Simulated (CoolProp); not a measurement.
A single-stage vapour-compression cycle with the fluid: evaporating at 242.15 K (dew point), condensing at 310.15 K (bubble point), superheat 2 K, subcooling 8 K, compressor efficiency 0.9, no pressure losses. The same conditions are run with several fluids, on thermodynamics alone (safety and materials aside).

Model: reference Helmholtz-energy equation of state of each fluid (trans-2-butene: Lemmon 2005; R1336mzz(E): Akasaka 2023; R1234yf: Lemmon 2022; cis-2-butene: Lemmon 2005; R22: Kamei 1995; R245fa: Akasaka 2015), in CoolProp.

Question: Rank trans-2-butene, R1336mzz(E), R1234yf, cis-2-butene, R22, R245fa by cooling COP, highest first.

Answer: cis-2-butene (2.64), trans-2-butene (2.62), R245fa (2.55), R22 (2.49), R1336mzz(E) (2.36), R1234yf (2.30)

```tsv
fluid	pressure ratio	discharge temperature (K)	refrigerating effect (kJ/kg)	volumetric capacity (kJ/m³)
trans-2-butene	13.5	327.5	303	212
R1336mzz(E)	19.1	310.1	101	125
R1234yf	9.97	313.8	105	583
cis-2-butene	14.4	336.1	320	193
R22	9.07	357.6	158	1110
R245fa	21.8	318.7	146	101
```

The compression ends wet for: R1336mzz(E).
